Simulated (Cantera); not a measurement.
Predominance diagram of Zr at 1202 °C against the partial pressures of O2 and N2 (log10, bar). Source: NASA polynomial tables (part measured, part estimated), evaluated in Cantera. Candidates: Zr(β), ZrN(s), ZrO2(monoclinic). Only these pure phases compete in this equilibrium. ZrN: taken at fixed stoichiometry.

```
log p(N2) \ log p(O2)
        columns: -29, -27.7, -26.5, -25.2, -24, -22.7, -21.4, -20.2, -18.9, -17.7, -16.4, -15.1, -13.9, -12.6, -11.3, -10.1, -8.8, -7.6, -6.3, -5, -3.8, -2.5, -1.3, 0
      0  A A A A A A A B B B B B B B B B B B B B B B B B
   -0.9  A A A A A A B B B B B B B B B B B B B B B B B B
   -1.8  A A A A A A B B B B B B B B B B B B B B B B B B
   -2.8  A A A A A A B B B B B B B B B B B B B B B B B B
   -3.7  A A A A A B B B B B B B B B B B B B B B B B B B
   -4.6  A A A A A B B B B B B B B B B B B B B B B B B B
   -5.5  A A A A A B B B B B B B B B B B B B B B B B B B
   -6.4  A A A A B B B B B B B B B B B B B B B B B B B B
   -7.3  A A A A B B B B B B B B B B B B B B B B B B B B
   -8.2  A A A A B B B B B B B B B B B B B B B B B B B B
   -9.2  A A A B B B B B B B B B B B B B B B B B B B B B
  -10.1  A A A B B B B B B B B B B B B B B B B B B B B B
    -11  A A A B B B B B B B B B B B B B B B B B B B B B
```

A: ZrN(s); B: ZrO2(monoclinic).
